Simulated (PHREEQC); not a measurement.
Part of a PHREEQC output (ion-association model, phreeqc.dat) (species under 1e-09 mol/kgw left out):

```
Initial solution 1.

-----------------------------Solution composition------------------------------

	Elements           Molality       Moles

	P                 9.700e-03   9.700e-03
	S(6)              2.100e-04   2.100e-04
	Si                3.000e-04   3.000e-04

----------------------------Description of solution----------------------------

                                       pH  =   2.230      Charge balance
                                       pe  =   4.000
    Specific Conductance (µS/cm,   6°C)  = 1378
                        Density (g/cm³)  =   1.00056
                               Volume (L)  =   1.00044
                        Activity of water  =   1.000
                 Ionic strength (mol/kgw)  =   6.503e-03
                       Mass of water (kg)  =   1.000e+00
                 Total alkalinity (eq/kg)  =  -1.012e-02
                       Temperature (°C)  =   5.70
                  Electrical balance (eq)  =   2.671e-14
 Percent error, 100*(Cat-|An|)/(Cat+|An|)  =   0.00
                               Iterations  =   9
                                  Total H  = 1.110432e+02
                                  Total O  = 5.554706e+01

----------------------------Distribution of species----------------------------

                                               Log       Log       Log    mole V
   Species          Molality    Activity  Molality  Activity     Gamma  cm³/mol

   H+              6.342e-03   5.888e-03    -2.198    -2.230    -0.032      0.00
   H2O             5.551e+01   9.997e-01     1.744    -0.000     0.000     18.02
P             9.700e-03
   H2PO4-          5.971e-03   5.509e-03    -2.224    -2.259    -0.035     33.64
   H3PO4           3.729e-03   3.734e-03    -2.428    -2.428     0.001     45.97
   HPO4-2          7.161e-08   5.175e-08    -7.145    -7.286    -0.141      7.17
S(6)          2.100e-04
   SO4-2           1.608e-04   1.162e-04    -3.794    -3.935    -0.141     10.66
   HSO4-           4.916e-05   4.525e-05    -4.308    -4.344    -0.036     38.34
Si            3.000e-04
   H4SiO4          3.000e-04   3.004e-04    -3.523    -3.522     0.001     54.29

------------------------------Saturation indices-------------------------------

  Phase               SI** log IAP   log K(278 K,   1 atm)

  Chalcedony        0.27     -3.52   -3.79  SiO2
  H2(g)           -12.48    -15.52   -3.04  H2
  H2O(g)           -2.04     -0.00    2.04  H2O
  O2(g)           -65.28    -68.00   -2.72  O2
  Quartz            0.76     -3.52   -4.28  SiO2
  SiO2(a)          -0.64     -3.52   -2.88  SiO2

**For a gas, SI = log10(fugacity). Fugacity = pressure * phi / 1 atm.
  For ideal gases, phi = 1.
```

What share of the S does its main species hold, and what mean charge does dissolved S carry?

SO4-2 holds 77 % of the S; over all its species the charge per S is -1.77.

This is a speciation only: nothing precipitates in the calculation. The solution is supersaturated, for example in Quartz (slow to form), Chalcedony (slow to form), so a real one may precipitate; this is no full list. Constants without temperature data keep their 25 °C values here. Rows of some solids may be left out of the saturation table. The pe isn't typed and stays at its default of 4, so the indices of metals, sulfur and redox gases mean little. Solids whose constants lack an enthalpy keep their 25 °C log K in the table.
